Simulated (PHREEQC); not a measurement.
TMAH is added in steps, without added water, to 1 kg of water holding 0.0059 mol NaH2PO4, 0.0041 mol HCl and 0.13 mol NiSO4, at 20 °C. Oxygen is held at 0.21 atm. CO2 from the air is kept out. Only these solids could form: Ni(OH)2, Ni3(PO4)2, Ni4(OH)6SO4, Halite, Mirabilite, Morenosite.

Base run: PHREEQC, ion-association model, wateq4f.dat. Each further column changes one thing. The table gives pH.

| TMAH added (mol) | base | NiSO4 replaced by Fe2(SO4)3 at the same molality | diluted 5-fold with water | no solid may form |
|---|---|---|---|---|
| 0 | 2.98 | 0.89 | 3.40 | 2.98 |
| 0.021 | 6.09 | 0.91 | 6.42 | 9.16 |
| 0.049 | 6.12 | 0.92 | 6.96 | 9.51 |
| 0.07 | 6.15 | 0.93 | 12.23 | 9.63 |
| 0.091 | 6.18 | 0.95 | 12.60 | 9.73 |
| 0.119 | 6.23 | 0.96 | 12.84 | 9.84 |
| 0.14 | 6.27 | 0.98 | 12.96 | 9.91 |
| 0.161 | 6.31 | 0.99 | 13.05 | 9.98 |
| 0.189 | 6.39 | 1.01 | 13.14 | 10.07 |
| 0.21 | 6.48 | 1.03 | 13.20 | 10.14 |
| 0.231 | 6.61 | 1.04 | 13.25 | 10.22 |
| 0.259 | 7.51 | 1.07 | 13.31 | 10.33 |
| 0.28 | 11.79 | 1.09 | 13.35 | 10.44 |

(CH3)4N+ isn't in the database: it is added as a free cation with an ion size of 4 Å. H3PO4, which wateq4f.dat lacks, is added to it with the constant of phreeqc.dat. The database has no phosphate complexes of Ni. The database's Ni(OH)2 is the aged solid; a fresh precipitate is more soluble. In at least one series the solution becomes supersaturated in solids that the run did not let form, among them Ni(OH)2, Ni3(PO4)2, Ni4(OH)6SO4. Solids allowed in the column 'NiSO4 replaced by Fe2(SO4)3 at the same molality': Goethite, Strengite, Jarosite-Na, Halite, Mirabilite.
